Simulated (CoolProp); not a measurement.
A single-stage vapour-compression cycle with the fluid: evaporating at 250.15 K (dew point), condensing at 308.15 K (bubble point), superheat 0 K, subcooling 0 K, compressor efficiency 0.85, no pressure losses. The same conditions are run with several fluids, on thermodynamics alone (safety and materials aside).

Values from CoolProp's reference Helmholtz-energy equation of state of each fluid (isopentane: Lemmon 2006; CF3OCH3 (HFE-143m): Akasaka 2012; R1234ze(E): Thol 2016; chloromethane (R40): Thol 2014; R227EA: Lemmon 2016; fluoroethane (R161): Wu 2012).

| fluid | cooling COP | pressure ratio | discharge temperature (K) | refrigerating effect (kJ/kg) | volumetric capacity (kJ/m³) |
|---|---|---|---|---|---|
| isopentane | 2.87 | 11.2 | 309.9 | 253 | 101 |
| CF3OCH3 (HFE-143m) | 2.69 | 7.33 | 318.3 | 132 | 693 |
| R1234ze(E) | 2.68 | ___ | 314.2 | ___ | ___ |
| chloromethane (R40) | ___ | 7.23 | 391.4 | 334 | ___ |
| R227EA | 2.37 | ___ | 308.1 | 68.8 | 441 |
| fluoroethane (R161) | 2.83 | ___ | 345.1 | 282 | ___ |

### Question
Some entries are withheld; supply them.

### Answer

- R1234ze(E), pressure ratio: 7.88
- R1234ze(E), refrigerating effect (kJ/kg): 120
- R1234ze(E), volumetric capacity (kJ/m³): 580
- chloromethane (R40), cooling COP: 2.95
- chloromethane (R40), volumetric capacity (kJ/m³): 889
- R227EA, pressure ratio: 8.11
- fluoroethane (R161), pressure ratio: 6.36
- fluoroethane (R161), volumetric capacity (kJ/m³): 1300

The compression ends wet for: R227EA.
